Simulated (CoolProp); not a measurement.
A single-stage vapour-compression cycle with the fluid: evaporating at 251.15 K (dew point), condensing at 310.15 K (bubble point), superheat 2 K, subcooling 5 K, compressor efficiency 0.85, no pressure losses. The same conditions are run with several fluids, on thermodynamics alone (safety and materials aside).

Model: reference Helmholtz-energy equation of state of each fluid (R1132(E): Akasaka 2024; R407C: Lemmon 2003; ammonia: Gao 2020; R1233zd(E): Akasaka 2022; CF3OCH3 (HFE-143m): Akasaka 2012; R124: de Vries 1995), in CoolProp. Blends and air are pseudo-pure fits.

Q: Rank R1132(E), R407C, ammonia, R1233zd(E), CF3OCH3 (HFE-143m), R124 by cooling COP, highest first.

A: R1233zd(E) (2.99), ammonia (2.88), R124 (2.83), CF3OCH3 (HFE-143m) (2.79), R1132(E) (2.68), R407C (2.44)

```json
[
 {"fluid": "R1132(E)", "pressure ratio": "5.80", "discharge temperature (K)": "345.2", "refrigerating effect (kJ/kg)": "183", "volumetric capacity (kJ/m³)": "2340"},
 {"fluid": "R407C", "pressure ratio": "8.23", "discharge temperature (K)": "346.4", "refrigerating effect (kJ/kg)": "152", "volumetric capacity (kJ/m³)": "1310"},
 {"fluid": "ammonia", "pressure ratio": "8.23", "discharge temperature (K)": "431.6", "refrigerating effect (kJ/kg)": "1090", "volumetric capacity (kJ/m³)": "1590"},
 {"fluid": "R1233zd(E)", "pressure ratio": "11.7", "discharge temperature (K)": "324.4", "refrigerating effect (kJ/kg)": "152", "volumetric capacity (kJ/m³)": "159"},
 {"fluid": "CF3OCH3 (HFE-143m)", "pressure ratio": "7.41", "discharge temperature (K)": "322.1", "refrigerating effect (kJ/kg)": "139", "volumetric capacity (kJ/m³)": "753"},
 {"fluid": "R124", "pressure ratio": "8.36", "discharge temperature (K)": "318.7", "refrigerating effect (kJ/kg)": "113", "volumetric capacity (kJ/m³)": "492"}
]
```
